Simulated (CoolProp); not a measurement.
The fluid at 298.15 K and 1.65 MPa expands adiabatically to 0.161 MPa with isentropic efficiency 0.7. The same conditions are run with several fluids, on thermodynamics alone (safety and materials aside).

Model: reference Helmholtz-energy equation of state of each fluid (sulfur hexafluoride: Guder 2009; ethylene: Smukala 2000; R13: Platzer 1990; CHF3 (R23): Penoncello 2003), in CoolProp. The equations of Platzer and Polt are older, rougher fits.

Problem. Rank sulfur hexafluoride, ethylene, R13, CHF3 (R23) by work (kJ/kg), highest first.

Solution. ethylene (104), CHF3 (R23) (42.1), R13 (29.2), sulfur hexafluoride (21.5)

```tsv
fluid	final temperature (K)	final density (kg/m³)
sulfur hexafluoride	245.2	11.9
ethylene	207.1	2.70
R13	229.7	9.13
CHF3 (R23)	215.6	6.56
```
